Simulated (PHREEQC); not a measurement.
Part of a PHREEQC output (ion-association model, phreeqc.dat) (species under 1e-09 mol/kgw left out):

```
Initial solution 1.

-----------------------------Solution composition------------------------------

	Elements           Molality       Moles

	C(4)              2.400e-02   2.400e-02
	K                 4.813e-02   4.813e-02
	Si                6.600e-05   6.600e-05

----------------------------Description of solution----------------------------

                                       pH  =  11.154      Charge balance
                                       pe  =   4.000
    Specific Conductance (µS/cm,  25°C)  = 5720
                        Density (g/cm³)  =   1.00001
                               Volume (L)  =   1.00335
                        Activity of water  =   0.999
                 Ionic strength (mol/kgw)  =   7.037e-02
                       Mass of water (kg)  =   1.000e+00
                 Total alkalinity (eq/kg)  =   4.813e-02
                       Total CO2 (mol/kg)  =   2.400e-02
                       Temperature (°C)  =  25.00
                  Electrical balance (eq)  =  -1.117e-10
 Percent error, 100*(Cat-|An|)/(Cat+|An|)  =  -0.00
                               Iterations  =   8
                                  Total H  = 1.110162e+02
                                  Total O  = 5.558031e+01

----------------------------Distribution of species----------------------------

                                               Log       Log       Log    mole V
   Species          Molality    Activity  Molality  Activity     Gamma  cm³/mol

   OH-             1.829e-03   1.441e-03    -2.738    -2.841    -0.104     -3.81
   H2O             5.551e+01   9.987e-01     1.744    -0.001     0.000     18.07
C(4)          2.400e-02
   CO3-2           2.224e-02   9.530e-03    -1.653    -2.021    -0.368     -4.36
   HCO3-           1.762e-03   1.426e-03    -2.754    -2.846    -0.092     25.06
   CO2             2.216e-08   2.252e-08    -7.655    -7.647     0.007     34.43
K             4.813e-02
   K+              4.813e-02   3.800e-02    -1.318    -1.420    -0.103      9.20
Si            6.600e-05
   H3SiO4-         6.255e-05   4.965e-05    -4.204    -4.304    -0.100     28.19
   H4SiO4          2.324e-06   2.362e-06    -5.634    -5.627     0.007     52.08
   H2SiO4-2        1.123e-06   4.814e-07    -5.949    -6.318    -0.368     (0)

------------------------------Saturation indices-------------------------------

  Phase               SI** log IAP   log K(298 K,   1 atm)

  Chalcedony       -2.07     -5.63   -3.55  SiO2
  CO2(g)           -6.18     -7.65   -1.47  CO2
  H2(g)           -30.36    -33.46   -3.10  H2
  H2O(g)           -1.50     -0.00    1.50  H2O
  O2(g)           -22.57    -25.47   -2.89  O2
  Quartz           -1.65     -5.63   -3.98  SiO2
  SiO2(a)          -2.91     -5.63   -2.71  SiO2

**For a gas, SI = log10(fugacity). Fugacity = pressure * phi / 1 atm.
  For ideal gases, phi = 1.
```

What share of the C does its main species hold, and what mean charge does dissolved C carry?

CO3-2 holds 93 % of the C; over all its species the charge per C is -1.93.

No solid was allowed to form. Complexes and solids missing from the database can't appear. Rows of some solids may be left out of the saturation table. The pe isn't typed and stays at its default of 4, so the indices of metals, sulfur and redox gases mean little.
